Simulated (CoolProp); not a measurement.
The fluid at 293.15 K and 0.0854 MPa expands adiabatically to 0.00848 MPa with isentropic efficiency 0.9. The same conditions are run with several fluids, on thermodynamics alone (safety and materials aside).

Model: reference Helmholtz-energy equation of state of each fluid (c-C4F8 (RC318): Platzer 1990; R134a: Tillner-Roth 1994; R1123: Akasaka 2020; chlorine: Thol 2021), in CoolProp. The equations of Platzer and Polt are older, rougher fits.

Question: Rank c-C4F8 (RC318), R134a, R1123, chlorine by work (kJ/kg), highest first.

Answer: chlorine (54.8), R1123 (53.0), R134a (43.6), c-C4F8 (RC318) (23.5)

```tsv
fluid	final temperature (K)	final phase	final density (kg/m³)
c-C4F8 (RC318)	260.5	gas	0.786
R134a	234.9	gas	0.445
R1123	222.9	gas	0.376
chlorine	194.6	two-phase, vapour fraction 0.967	0.386
```
